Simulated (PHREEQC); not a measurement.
A made-up water analysis in mmol/kgw, 35 °C, pH 7.64:

| constituent | mmol/kgw |
|---|---|
| Na | 568 |
| K | 0.179 |
| Ca | 3.04 |
| Mg | 9.83 |
| Cl | 568 |
| S(6) | 3.01 |
| Alkalinity (meq/kgw) | 0.00254 |
| Ba | 0.01 |

Valence states are taken as typed.

Computed with PHREEQC (Pitzer model, pitzer.dat).

The ionic strength comes out as 0.600 mol/kgw. What activity coefficients do Na+, Mg+2, Cl-, Ca+2, OH- get?

Na+ 0.71, Mg+2 0.26, Cl- 0.64, Ca+2 0.24, OH- 0.58. Single-ion values are on the MacInnes scale.

Precipitation was switched off in this run. Examples of supersaturated solids here: Barite. Others may be too.
